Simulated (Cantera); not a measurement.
**Stirred combustor or abatement burner**

A perfectly stirred reactor is fed with C2H6 : O2 : N2 = 1 : 4.32 : 12 (molar parts), at 4.93 atm; it is adiabatic with a 323 K inlet, and is followed from long to short residence time, starting on the burning branch (τ in s: 0.42, 0.14, 0.048, 0.016, 0.0055, 0.0018, 0.00063, 0.00021, 7.2e-05, 2.4e-05, 8.2e-06).

Computed with Cantera and GRI-Mech 3.0 (53 species, 325 reactions).

```
τ (s)    T (K)    x C2H6    x O2    x CH4    x HCN   x H2O
-------  -----  --------  ------  -------  -------  ------
0.42      2354   9.82e-9  0.0432  1.17e-8  1.92e-8   0.164
0.14      2355   2.92e-8  0.0436  3.46e-8  5.14e-8   0.164
0.048     2356   8.40e-8  0.0443  9.72e-8  1.15e-7   0.164
0.016     2357   2.46e-7  0.0453  2.70e-7  2.07e-7   0.164
0.0055    2353   6.97e-7  0.0462  6.75e-7  2.89e-7   0.163
0.0018    2338   2.04e-6  0.0473  1.50e-6  3.50e-7   0.162
0.00063   2305   5.43e-6  0.0489  2.65e-6  3.93e-7   0.160
0.00021   2244   1.47e-5  0.0516  4.91e-6  4.59e-7   0.157
7.2e-5    2159   3.96e-5  0.0559  1.19e-5  6.27e-7   0.153
2.4e-5    2032  0.000130  0.0644  4.90e-5  1.07e-6   0.149
8.2e-6     323    0.0577   0.249   <1e-12   <1e-12  <1e-12
```
x: mole fraction; the columns are a selection and need not sum to one.
